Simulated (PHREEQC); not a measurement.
PHREEQC input (ion-association model, wateq4f.dat):

```
SOLUTION 1
  temp 25
  units mol/kgw
  pH 7 charge
  As(5) 0.039
  Cl 0.1
  S(6) 0.0011
  Zn 0.0011
END
```

Output (species under 1e-10 mol/kgw left out):

```
Initial solution 1.

-----------------------------Solution composition------------------------------

	Elements           Molality       Moles

	As(5)             3.900e-02   3.900e-02
	Cl                1.000e-01   1.000e-01
	S(6)              1.100e-03   1.100e-03
	Zn                1.100e-03   1.100e-03

----------------------------Description of solution----------------------------

                                       pH  =   1.076      Charge balance
                                       pe  =   4.000
                        Activity of water  =   0.996
                 Ionic strength (mol/kgw)  =   1.052e-01
                       Mass of water (kg)  =   1.000e+00
                 Total alkalinity (eq/kg)  =  -1.390e-01
                       Temperature (°C)  =  25.00
                  Electrical balance (eq)  =  -2.419e-12
 Percent error, 100*(Cat-|An|)/(Cat+|An|)  =  -0.00
                               Iterations  =   9
                                  Total H  = 1.112294e+02
                                  Total O  = 5.566662e+01

----------------------------Distribution of species----------------------------

                                               Log       Log       Log    mole V
   Species          Molality    Activity  Molality  Activity     Gamma  cm³/mol

   H+              1.020e-01   8.395e-02    -0.992    -1.076    -0.084      0.00
   H2O             5.551e+01   9.959e-01     1.744    -0.002     0.000     18.07
As(5)         3.900e-02
   H3AsO4          3.616e-02   3.705e-02    -1.442    -1.431     0.011     (0)
   H2AsO4-         2.841e-03   2.212e-03    -2.546    -2.655    -0.109     (0)
   HAsO4-2         4.966e-09   1.823e-09    -8.304    -8.739    -0.435     (0)
Cl            1.000e-01
   Cl-             9.988e-02   7.595e-02    -1.001    -1.119    -0.119     (0)
   ZnCl+           1.035e-04   7.926e-05    -3.985    -4.101    -0.116     (0)
   ZnCl2           6.153e-06   6.304e-06    -5.211    -5.200     0.011     (0)
   ZnCl3-          7.017e-07   5.372e-07    -6.154    -6.270    -0.116     (0)
   ZnCl4-2         5.527e-08   2.045e-08    -7.257    -7.689    -0.432     (0)
S(6)          1.100e-03
   HSO4-           8.683e-04   6.712e-04    -3.061    -3.173    -0.112     (0)
   SO4-2           2.244e-04   8.223e-05    -3.649    -4.085    -0.436     (0)
   ZnSO4           7.295e-06   7.474e-06    -5.137    -5.126     0.011     (0)
   Zn(SO4)2-2      1.361e-08   4.995e-09    -7.866    -8.301    -0.435     (0)
Zn            1.100e-03
   Zn+2            9.822e-04   3.877e-04    -3.008    -3.411    -0.404     (0)
   ZnCl+           1.035e-04   7.926e-05    -3.985    -4.101    -0.116     (0)
   ZnSO4           7.295e-06   7.474e-06    -5.137    -5.126     0.011     (0)
   ZnCl2           6.153e-06   6.304e-06    -5.211    -5.200     0.011     (0)
   ZnCl3-          7.017e-07   5.372e-07    -6.154    -6.270    -0.116     (0)
   ZnCl4-2         5.527e-08   2.045e-08    -7.257    -7.689    -0.432     (0)
   Zn(SO4)2-2      1.361e-08   4.995e-09    -7.866    -8.301    -0.435     (0)

------------------------------Saturation indices-------------------------------

  Phase               SI** log IAP   log K(298 K,   1 atm)

  As2O5(cr)       -11.09     -2.86    8.23  As2O5
  Bianchite        -5.74     -7.51   -1.76  ZnSO4:6H2O
  Goslarite        -5.55     -7.51   -1.96  ZnSO4:7H2O
  H2(g)           -10.15    -13.30   -3.15  H2
  H2O(g)           -1.51     -0.00    1.51  H2O
  O2(g)           -62.89    -65.78   -2.89  O2
  Zincite(c)      -12.40     -1.26   11.14  ZnO
  Zincosite       -10.51     -7.50    3.01  ZnSO4
  Zn(OH)2-a       -13.71     -1.26   12.45  Zn(OH)2
  Zn(OH)2-b       -13.01     -1.26   11.75  Zn(OH)2
  Zn(OH)2-c       -13.46     -1.26   12.20  Zn(OH)2
  Zn(OH)2-e       -12.76     -1.26   11.50  Zn(OH)2
  Zn(OH)2-g       -12.97     -1.26   11.71  Zn(OH)2
  Zn2(OH)2SO4     -16.26     -8.76    7.50  Zn2(OH)2SO4
  Zn2(OH)3Cl      -19.92     -4.72   15.20  Zn2(OH)3Cl
  Zn3O(SO4)2      -35.27    -16.25   19.02  ZnO:2ZnSO4
  Zn4(OH)6SO4     -39.69    -11.29   28.40  Zn4(OH)6SO4
  Zn5(OH)8Cl2     -49.20    -10.70   38.50  Zn5(OH)8Cl2
  ZnCl2           -12.68     -5.65    7.03  ZnCl2
  ZnMetal         -37.17    -11.41   25.76  Zn
  ZnO(a)          -12.57     -1.26   11.31  ZnO
  ZnSO4:H2O        -6.93     -7.50   -0.57  ZnSO4:H2O

**For a gas, SI = log10(fugacity). Fugacity = pressure * phi / 1 atm.
  For ideal gases, phi = 1.
```

No solid was allowed to form. The database has no arsenate complexes of Zn. Rows of some solids may be left out of the saturation table. The pe isn't typed and stays at its default of 4, so the indices of metals, sulfur and redox gases mean little.
